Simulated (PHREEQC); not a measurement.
Predominance of Ag at 40 °C: total Ag 3e-08 mol/kgw, in an inert sodium salt; pH is set by adding NaOH or an inert acid, and the ionic strength runs from 0.10 to 0.56 mol/kgw over the map. No CO2 enters from the air. The second axis is pe, inside the stability field of water, with full redox equilibrium. Only these solids could form: Ag2O, AgMetal.  Each point names the form that holds most of the Ag.

All values are PHREEQC results (ion-association model, wateq4f.dat), not measurements.

Problem. Which form predominates at each of these points? (1) pH 10, pe -2.5 (Eh -0.16 V); (2) pH 11, pe 0.5 (Eh 0.03 V); (3) pH 9, pe 6.5 (Eh 0.40 V).

Solution. (1) AgMetal (solid); (2) AgMetal (solid); (3) Ag+.

Phases and species missing from the database can't appear, and slow reactions may keep a real system off this map. Away from 25 °C the constants follow the database's enthalpies or fits; those with neither stay at their 25 °C values.
